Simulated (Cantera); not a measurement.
Cantera run, input and output.

```python
import numpy as np
import cantera as ct

gas = ct.Solution("gri30.yaml")
gas.TP = 300, 100000
flame = ct.CounterflowDiffusionFlame(gas, width=0.02)
flame.fuel_inlet.X, flame.fuel_inlet.T = {'C2H6': 1}, 350
flame.oxidizer_inlet.X, flame.oxidizer_inlet.T = {'O2': 0.26, 'N2': 0.74}, 475
flame.set_refine_criteria(ratio=3, slope=0.12, curve=0.24, prune=0.03)
show = ['OH', 'H', 'NO', 'CO', 'C2H2']

rows = []
print(f"{'mdot':>8s}{'a_max':>10s}{'a_mean':>10s}{'Tmax/K':>9s}" + "".join(f"{s:>11s}" for s in show) + "   (peak mole fractions)")
for i, mdot in enumerate([0.25, 0.33, 0.43, 0.57, 0.75, 0.98, 1.3, 1.7, 2.2]):  # kg/m2/s on the oxidiser side
    flame.oxidizer_inlet.mdot, flame.fuel_inlet.mdot = mdot, 1.1 * mdot
    flame.solve(loglevel=0, auto=(i == 0))
    if flame.T.max() < max(350, 475) + 100:
        print(f"{mdot:8.3g}  no burning solution found from the previous one")
        break
    dT = np.abs(np.gradient(flame.T, flame.grid))
    rows.append([flame.strain_rate("max"), flame.strain_rate("mean"), flame.T.max(),
                 *(flame.X[gas.species_index(s)].max() for s in show), max(dT[0], dT[-1]) / dT.max()])
    print(f"{mdot:8.3g}{rows[-1][0]:10.1f}{rows[-1][1]:10.1f}{rows[-1][2]:9.1f}" + "".join(f"{x:11.3e}" for x in rows[-1][3:-1]))
```

Output:

```
    mdot     a_max    a_mean   Tmax/K         OH          H         NO         CO       C2H2   (peak mole fractions)
    0.25     224.3      30.3   2293.3  1.281e-02  6.048e-03  4.835e-04  9.348e-02  5.128e-02
    0.33     287.3      40.0   2271.5  1.283e-02  6.360e-03  4.446e-04  9.247e-02  5.005e-02
    0.43     364.2      52.1   2252.2  1.282e-02  6.664e-03  4.123e-04  9.152e-02  4.879e-02
    0.57     469.4      69.1   2233.5  1.277e-02  6.995e-03  3.819e-04  9.056e-02  4.743e-02
    0.75     601.6      90.9   2216.5  1.272e-02  7.322e-03  3.543e-04  8.968e-02  4.603e-02
    0.98     766.3     118.8   2201.1  1.265e-02  7.644e-03  3.286e-04  8.897e-02  4.472e-02
     1.3     989.4     157.6   2184.8  1.254e-02  7.976e-03  3.008e-04  8.829e-02  4.323e-02
     1.7    1259.5     206.0   2166.6  1.233e-02  8.249e-03  2.717e-04  8.762e-02  4.158e-02
     2.2    1588.5     266.6   2148.3  1.207e-02  8.478e-03  2.426e-04  8.710e-02  3.979e-02
```

Detailed kinetics in Cantera: GRI-Mech 3.0 (53 species, 325 reactions). GRI-Mech 3.0 has no aromatics or soot, which form on the fuel side of real flames. The maximum strain rate includes the flame's own expansion and is several times the mean.
